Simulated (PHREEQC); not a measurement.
PHREEQC input (ion-association model, phreeqc.dat):

```
SOLUTION_MASTER_SPECIES
  Tma  Tma+  0  Tma  74.145  # tetramethylammonium, taken as a free cation
SOLUTION_SPECIES
  Tma+ = Tma+
    -log_k 0
    -gamma 4.0 0
SOLUTION 1
  temp 25
  units mmol/kgw
  pH 7 charge
  F 3.56
  Tma 0.56
  P 0.57
END
```

Output (species under 1e-12 mol/kgw left out):

```
Initial solution 1.

-----------------------------Solution composition------------------------------

	Elements           Molality       Moles

	F                 3.560e-03   3.560e-03
	P                 5.700e-04   5.700e-04
	Tma               5.600e-04   5.600e-04

----------------------------Description of solution----------------------------

                                       pH  =   2.923      Charge balance
                                       pe  =   4.000
    Specific Conductance (µS/cm,  25°C)  = 506
                        Density (g/cm³)  =   0.99716
                               Volume (L)  =   1.00301
                        Activity of water  =   1.000
                 Ionic strength (mol/kgw)  =   1.807e-03
                       Mass of water (kg)  =   1.000e+00
                 Total alkalinity (eq/kg)  =  -3.570e-03
                       Temperature (°C)  =  25.00
                  Electrical balance (eq)  =  -1.988e-16
 Percent error, 100*(Cat-|An|)/(Cat+|An|)  =  -0.00
                               Iterations  =   8
                                  Total H  = 1.110171e+02
                                  Total O  = 5.550850e+01

----------------------------Distribution of species----------------------------

                                               Log       Log       Log    mole V
   Species          Molality    Activity  Molality  Activity     Gamma  cm³/mol

   H+              1.247e-03   1.193e-03    -2.904    -2.923    -0.019      0.00
   OH-             8.897e-12   8.483e-12   -11.051   -11.071    -0.021     -4.10
   H2O             5.551e+01   9.999e-01     1.744    -0.000     0.000     18.07
F             3.560e-03
   HF              2.230e-03   2.231e-03    -2.652    -2.652     0.000     12.50
   F-              1.308e-03   1.247e-03    -2.884    -2.904    -0.021     -1.31
   HF2-            1.119e-05   1.067e-05    -4.951    -4.972    -0.021     22.07
P             5.700e-04
   H2PO4-          4.882e-04   4.660e-04    -3.311    -3.332    -0.020     33.22
   H3PO4           8.182e-05   8.185e-05    -4.087    -4.087     0.000     47.41
   HPO4-2          2.923e-08   2.425e-08    -7.534    -7.615    -0.081      6.75
Tma           5.600e-04
   Tma+            5.600e-04   5.341e-04    -3.252    -3.272    -0.021     (0)

------------------------------Saturation indices-------------------------------

  Phase               SI** log IAP   log K(298 K,   1 atm)

  H2(g)           -13.90    -17.00   -3.10  H2
  H2O(g)           -1.50     -0.00    1.50  H2O
  O2(g)           -55.49    -58.39   -2.89  O2

**For a gas, SI = log10(fugacity). Fugacity = pressure * phi / 1 atm.
  For ideal gases, phi = 1.
```

Precipitation was switched off in this run. Complexes and solids missing from the database can't appear. (CH3)4N+ isn't in the database: it is added as a free cation with an ion size of 4 Å. Rows of some solids may be left out of the saturation table. The pe isn't typed and stays at its default of 4, so the indices of metals, sulfur and redox gases mean little. The printed conductance leaves out ions that have no diffusion coefficient in the database.
